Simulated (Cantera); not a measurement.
A closed system holds: 1 mol Si, a varied amount of O2, 2.1 mol N2, held at 0.0158 Torr.

Equilibrium computed with Cantera from the NASA thermochemical tables; the gas is ideal and each condensed phase is pure. Candidate condensed phases: Si, SiO2, Si2N2O, Si3N4; 16 gas species. N2 is the only nitrogen source here; it is nearly inert below about 1500 K, so the nitride shown seldom forms there in practice. Mutual solubility and eutectic melting of coexisting phases are not modelled. The tables hold silica as quartz up to 1696 K and as liquid above; real silica turns to tridymite and cristobalite and melts near 1996 K. Equilibrium is a limit: real reactors are often held back by kinetics, nucleation or transport.

Stable condensed phases, one row left out:

```
T in K \ n(O2) in mol
         0.23 0.67  1.1  1.6    2  2.4  2.9
   1673     A    B    B    B    B    B    B
   1623     A    B    B    B    B    B    B
   1573     A    B    B    B    B    B    B
   1523     A    B    B    B    B    B    B
   1473     C    B    B    B    B    B    B
   1423     D    B    B    B    B    B    B
   1323     D    E    B    B    B    B    B
   1273     D    E    B    B    B    B    B
   1223     D    E    B    B    B    B    B
   1173     D    E    B    B    B    B    B
   1123     D    E    B    B    B    B    B
   1073     D    E    B    B    B    B    B
   1023     D    E    B    B    B    B    B
```

A: Si; B: SiO2; C: Si + Si2N2O; D: Si2N2O + Si3N4; E: SiO2 + Si2N2O.

Problem. Give the row for 1373 K.

Solution. 0.23: Si2N2O + Si3N4; 0.67: SiO2 + Si2N2O; 1.1: SiO2; 1.6: SiO2; 2: SiO2; 2.4: SiO2; 2.9: SiO2.
